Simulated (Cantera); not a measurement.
# Thermodynamics of fluorocarbon and chlorocarbon gases, feed CCl4 + CH4

Input: 1 mol CCl4, 0.019 mol CH4, at 100000 Pa.

Cantera equilibrium calculation (NASA polynomials, part measured and part estimated; ideal gas, pure solids and liquids). Candidate condensed phases: C, C6H6, C7H8, C8H18; 91 gas species. The tables' values for CCl are old estimates; treat these amounts as uncertain. Gases not in the tables: chlorinated aromatics. Kinetics and transport are ignored.

```tsv
T (°C)	x Cl	x Cl2	x HCl	x C2Cl2	x H	n C(graphite)
1200	0.0465	0.917	0.0364	6.18e-6	1.02e-10	1.02
1350	0.116	0.849	0.0351	2.86e-5	1.14e-9	1.02
1500	0.237	0.730	0.0329	9.32e-5	8.62e-9	1.02
1650	0.408	0.563	0.0297	0.000221	4.86e-8	1.02
1800	0.595	0.379	0.0262	0.000389	2.25e-7	1.02
1950	0.752	0.224	0.0233	0.000525	9.21e-7	1.02
2100	0.857	0.121	0.0213	0.000584	3.47e-6	1.01
2250	0.915	0.0639	0.0202	0.000580	1.20e-5	1.01
2400	0.945	0.0344	0.0196	0.000546	3.80e-5	1.01
2550	0.961	0.0192	0.0192	0.000502	0.000109	1.01
2700	0.969	0.0113	0.0189	0.000459	0.000281	1.01
```
x: gas mole fraction; n: condensed amount in mol.

From 1200 °C to 2700 °C the condensed part is C(graphite). The main C-bearing gas is CCl4 at 1200 °C and C2Cl2 at 2700 °C.
